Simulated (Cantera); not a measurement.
A perfectly stirred reactor is fed with C2H6 : O2 : N2 = 1 : 3.76 : 14.2 (molar parts), at 0.650 bar; it is adiabatic with a 750 K inlet, and is followed from long to short residence time, starting on the burning branch (τ in s: 0.13, 0.041, 0.014, 0.0044, 0.0014, 0.00047, 0.00015, 5e-05, 1.6e-05).

Detailed kinetics in Cantera: GRI-Mech 3.0 (53 species, 325 reactions).

Q: What does this change do: C2H6 1 to 0.71 parts?

A: 
```csv
quantity,before,after
"blow-out, bracketed by the residence times tried","burning at 50.0 µs, out at 16.0 µs","burning at 0.150 ms, out at 50.0 µs"
x(C2H6) at τ = 0.130 s,9.59e-8,2.61e-7
x(O2) at τ = 0.130 s,0.0198,0.0662
x(CH2O) at τ = 0.130 s,2.12e-7,3.04e-7
x(NO2) at τ = 0.130 s,1.01e-6,6.04e-7
x(CH3) at τ = 0.130 s,5.56e-7,5.73e-7
x(C2H6) at τ = 1.40 ms,7.92e-6,1.16e-5
x(O2) at τ = 1.40 ms,0.0298,0.0699
x(CH2O) at τ = 1.40 ms,8.04e-6,9.54e-6
x(NO2) at τ = 1.40 ms,3.15e-8,1.29e-8
x(CH3) at τ = 1.40 ms,1.86e-5,1.23e-5
```

Q: What does this change do: N2 14.2 to 20 parts?

A: 
```
quantity                                                                      before                                after
------------------------------------------------  ----------------------------------  -----------------------------------
blow-out, bracketed by the residence times tried  burning at 50.0 µs, out at 16.0 µs  burning at 0.150 ms, out at 50.0 µs
x(C2H6) at τ = 0.130 s                                                       9.59e-8                              2.54e-7
x(O2) at τ = 0.130 s                                                          0.0198                               0.0133
x(CH2O) at τ = 0.130 s                                                       2.12e-7                              4.06e-7
x(NO2) at τ = 0.130 s                                                        1.01e-6                              1.95e-7
x(CH3) at τ = 0.130 s                                                        5.56e-7                              9.29e-7
x(C2H6) at τ = 1.40 ms                                                       7.92e-6                              1.35e-5
x(O2) at τ = 1.40 ms                                                          0.0298                               0.0225
x(CH2O) at τ = 1.40 ms                                                       8.04e-6                              1.04e-5
x(NO2) at τ = 1.40 ms                                                        3.15e-8                              8.96e-9
x(CH3) at τ = 1.40 ms                                                        1.86e-5                              2.13e-5
```
